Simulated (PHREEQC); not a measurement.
Predominance of As at 10 °C: total As 3e-06 mol/kgw, in an inert sodium salt; pH is set by adding NaOH or an inert acid, and the ionic strength runs from 0.10 to 0.23 mol/kgw over the map. No CO2 enters from the air. The second axis is pe, inside the stability field of water, with full redox equilibrium. Only these solids could form: Arsenolite, As_native.  Each point names the form that holds most of the As.

All values are PHREEQC results (ion-association model, wateq4f.dat), not measurements.

**Question.** At pe = -2.5, how does the predominant form change with pH (grid from 3 to 13, step 1)?

**Answer.** As_native (solid) at pH 3 to 5; H3AsO3 (aq) at pH 6 to 8; HAsO4-2 at pH 9 to 11; AsO4-3 at pH 12 to 13.

**Question.** At pe = -10, how does the predominant form change with pH (grid from 11 to 13, step 1)?

**Answer.** As_native (solid) at pH 11; H2AsO3- at pH 12; AsO4-3 at pH 13.

Phases and species missing from the database can't appear, and slow reactions may keep a real system off this map. Constants without temperature data keep their 25 °C values here.
